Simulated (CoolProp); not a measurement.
CHF3 (R23) at 298.15 K and 0.932 MPa flows at 0.051 m/s in a round tube of 4.6 mm bore and 15 µm roughness, fully developed (64/Re and Nu = 3.66 if laminar; Colebrook and Gnielinski if turbulent). Each further row changes one setting.

Model: reference Helmholtz-energy equation of state, Penoncello 2003, in CoolProp.

| case | Reynolds number | Darcy friction factor | pressure drop (Pa/m) | heat-transfer coefficient (W/(m² K)) | mass flow (kg/h) |
|---|---|---|---|---|---|
| as stated | … | … | … | 11.8 | 0.0868 |
| velocity 0.102 m/s | 889 | 0.0720 | 2.31 | 11.8 | 0.174 |
| diameter 9.2 mm | 889 | 0.0720 | … | … | … |

### Question
Fill in the missing entries.

### Answer

- as stated, Reynolds number: 445
- as stated, Darcy friction factor: 0.144
- as stated, pressure drop (Pa/m): 1.16
- diameter 9.2 mm, pressure drop (Pa/m): 0.289
- diameter 9.2 mm, heat-transfer coefficient (W/(m² K)): 5.90
- diameter 9.2 mm, mass flow (kg/h): 0.347

Viscosity comes from a separate model (Shan 2000). Thermal conductivity comes from a separate model (Shan 2000).
